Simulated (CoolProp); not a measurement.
The fluid at 293.15 K and 5.89 MPa is throttled through a valve to 1.6 MPa with no heat exchange. The same conditions are run with several fluids, on thermodynamics alone (safety and materials aside).

Values from CoolProp's reference Helmholtz-energy equation of state of each fluid (toluene: Lemmon 2006; R1123: Akasaka 2020; n-undecane: Aleksandrov 2011; CF3OCH3 (HFE-143m): Akasaka 2012; dimethyl carbonate: Zhou 2011).

### Question
Rank toluene, R1123, n-undecane, CF3OCH3 (HFE-143m), dimethyl carbonate by temperature change (K), highest first.

### Answer
toluene (+2.0), n-undecane (+1.8), dimethyl carbonate (+1.4), CF3OCH3 (HFE-143m) (+0.5), R1123 (-6.1)

```tsv
fluid	final phase	final density (kg/m³)
toluene	liquid	866
R1123	two-phase, vapour fraction 0.051	628
n-undecane	liquid	740
CF3OCH3 (HFE-143m)	liquid	1110
dimethyl carbonate	liquid	1070
```
